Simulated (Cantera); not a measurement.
Feed: 1 mol SiC, 0.13 mol N2O, 520 mol H2, a varied amount of H2O, at 75.0 Torr.

Points: T (K) = 1073, 1173, 1273, 1373, 1473, 1573, 1673, 1773, 1873, 1973, 2073, 2173, 2273; n(H2O) (mol) = 0.25, 0.29, 0.34, 0.39, 0.46, 0.54, 0.63, 0.73, 0.85, 1, 1.2.

Cantera's Mixture.equilibrate('TP', solver="vcs", rtol=1e-11, max_steps=5000) on the NASA tables stopped like this:

```
ERROR: FAILURE its = 5001!

*******************************************************************************
CanteraError thrown by MultiPhase::equilibrate:
VCS solver failed. Return code: -1
*******************************************************************************
```

What got this run through?

This is not unique; one that fits is The failure is numerical, not chemical. The same input converged with solver="gibbs", rtol=1e-10, max_steps=50000, and the result passed a check of the equilibrium conditions:
```
   1073       0.25  SiC(b) + SiO2(hqz) + Si2N2O(s)
   1073       0.29  SiC(b) + SiO2(hqz) + Si2N2O(s)
   1073       0.34  SiC(b) + SiO2(hqz) + Si2N2O(s)
   1073       0.39  SiC(b) + SiO2(hqz) + Si2N2O(s)
   1073       0.46  SiC(b) + SiO2(hqz) + Si2N2O(s)
   1073       0.54  SiC(b) + SiO2(hqz) + Si2N2O(s)
   1073       0.63  SiC(b) + SiO2(hqz) + Si2N2O(s)
   1073       0.73  SiC(b) + SiO2(hqz) + Si2N2O(s)
   1073       0.85  SiC(b) + SiO2(hqz) + Si2N2O(s)
   1073          1  SiC(b) + SiO2(hqz) + Si2N2O(s)
   1073        1.2  SiC(b) + SiO2(hqz) + Si2N2O(s)
   1173       0.25  SiC(b) + SiO2(hqz) + Si2N2O(s)
   1173       0.29  SiC(b) + SiO2(hqz) + Si2N2O(s)
   1173       0.34  SiC(b) + SiO2(hqz) + Si2N2O(s)
   1173       0.39  SiC(b) + SiO2(hqz) + Si2N2O(s)
   1173       0.46  SiC(b) + SiO2(hqz) + Si2N2O(s)
   1173       0.54  SiC(b) + SiO2(hqz) + Si2N2O(s)
   1173       0.63  SiC(b) + SiO2(hqz) + Si2N2O(s)
   1173       0.73  SiC(b) + SiO2(hqz) + Si2N2O(s)
   1173       0.85  SiC(b) + SiO2(hqz) + Si2N2O(s)
   1173          1  SiC(b) + SiO2(hqz) + Si2N2O(s)
   1173        1.2  SiC(b) + SiO2(hqz) + Si2N2O(s)
   1273       0.25  SiC(b) + SiO2(hqz) + Si2N2O(s)
   1273       0.29  SiC(b) + SiO2(hqz) + Si2N2O(s)
   1273       0.34  SiC(b) + SiO2(hqz) + Si2N2O(s)
   1273       0.39  SiC(b) + SiO2(hqz) + Si2N2O(s)
   1273       0.46  SiC(b) + SiO2(hqz) + Si2N2O(s)
   1273       0.54  SiC(b) + SiO2(hqz) + Si2N2O(s)
   1273       0.63  SiC(b) + SiO2(hqz) + Si2N2O(s)
   1273       0.73  SiC(b) + SiO2(hqz) + Si2N2O(s)
   1273       0.85  SiC(b) + SiO2(hqz) + Si2N2O(s)
   1273          1  SiC(b) + SiO2(hqz) + Si2N2O(s)
   1273        1.2  SiC(b) + SiO2(hqz) + Si2N2O(s)
   1373       0.25  SiC(b) + Si2N2O(s)
   1373       0.29  SiC(b) + Si2N2O(s)
   1373       0.34  SiC(b) + SiO2(hqz) + Si2N2O(s)
   1373       0.39  SiC(b) + SiO2(hqz) + Si2N2O(s)
   1373       0.46  SiC(b) + SiO2(hqz) + Si2N2O(s)
   1373       0.54  SiC(b) + SiO2(hqz) + Si2N2O(s)
   1373       0.63  SiC(b) + SiO2(hqz) + Si2N2O(s)
   1373       0.73  SiC(b) + SiO2(hqz) + Si2N2O(s)
   1373       0.85  SiC(b) + SiO2(hqz) + Si2N2O(s)
   1373          1  SiC(b) + SiO2(hqz) + Si2N2O(s)
   1373        1.2  SiC(b) + SiO2(hqz) + Si2N2O(s)
   1473       0.25  SiC(b) + Si2N2O(s)
   1473       0.29  SiC(b) + Si2N2O(s)
   1473       0.34  SiC(b) + Si2N2O(s)
   1473       0.39  SiC(b) + Si2N2O(s)
   1473       0.46  SiC(b) + Si2N2O(s)
   1473       0.54  SiC(b) + Si2N2O(s)
   1473       0.63  SiC(b) + Si2N2O(s)
   1473       0.73  SiC(b) + Si2N2O(s)
   1473       0.85  SiC(b) + Si2N2O(s)
   1473          1  SiC(b) + Si2N2O(s)
   1473        1.2  SiC(b) + Si2N2O(s)
   1573       0.25  SiC(b)
   1573       0.29  SiC(b)
   1573       0.34  SiC(b)
   1573       0.39  SiC(b)
   1573       0.46  SiC(b)
   1573       0.54  SiC(b)
   1573       0.63  SiC(b)
   1573       0.73  SiC(b)
   1573       0.85  SiC(b)
   1573          1  SiC(b)
   1573        1.2  SiC(b)
   1673       0.25  SiC(b)
   1673       0.29  SiC(b)
   1673       0.34  SiC(b)
   1673       0.39  SiC(b)
   1673       0.46  SiC(b)
   1673       0.54  SiC(b)
   1673       0.63  SiC(b)
   1673       0.73  SiC(b)
   1673       0.85  SiC(b)
   1673          1  SiC(b)
   1673        1.2  SiC(b)
   1773       0.25  SiC(b)
   1773       0.29  SiC(b)
   1773       0.34  SiC(b)
   1773       0.39  SiC(b)
   1773       0.46  SiC(b)
   1773       0.54  SiC(b)
   1773       0.63  SiC(b)
   1773       0.73  SiC(b)
   1773       0.85  SiC(b)
   1773          1  SiC(b)
   1773        1.2  SiC(b)
   1873       0.25  SiC(b)
   1873       0.29  SiC(b)
   1873       0.34  SiC(b)
   1873       0.39  SiC(b)
   1873       0.46  SiC(b)
   1873       0.54  SiC(b)
   1873       0.63  SiC(b)
   1873       0.73  SiC(b)
   1873       0.85  SiC(b)
   1873          1  SiC(b)
   1873        1.2  SiC(b)
   1973       0.25  SiC(b)
   1973       0.29  SiC(b)
   1973       0.34  SiC(b)
   1973       0.39  SiC(b)
   1973       0.46  SiC(b)
   1973       0.54  SiC(b)
   1973       0.63  SiC(b)
   1973       0.73  SiC(b)
   1973       0.85  SiC(b)
   1973          1  SiC(b)
   1973        1.2  SiC(b)
   2073       0.25  SiC(b)
   2073       0.29  SiC(b)
   2073       0.34  SiC(b)
   2073       0.39  SiC(b)
   2073       0.46  SiC(b)
   2073       0.54  SiC(b)
   2073       0.63  SiC(b)
   2073       0.73  SiC(b)
   2073       0.85  SiC(b)
   2073          1  SiC(b)
   2073        1.2  SiC(b)
   2173       0.25  SiC(b)
   2173       0.29  SiC(b)
   2173       0.34  SiC(b)
   2173       0.39  SiC(b)
   2173       0.46  SiC(b)
   2173       0.54  SiC(b)
   2173       0.63  SiC(b)
   2173       0.73  SiC(b)
   2173       0.85  gas only
   2173          1  gas only
   2173        1.2  gas only
   2273       0.25  gas only
   2273       0.29  gas only
   2273       0.34  gas only
   2273       0.39  gas only
   2273       0.46  gas only
   2273       0.54  gas only
   2273       0.63  gas only
   2273       0.73  gas only
   2273       0.85  gas only
   22
```

The gas is ideal and each condensed phase is pure. Mutual solubility and eutectic melting of coexisting phases are not modelled. The tables hold silica as quartz up to 1696 K and as liquid above; real silica turns to tridymite and cristobalite and melts near 1996 K.
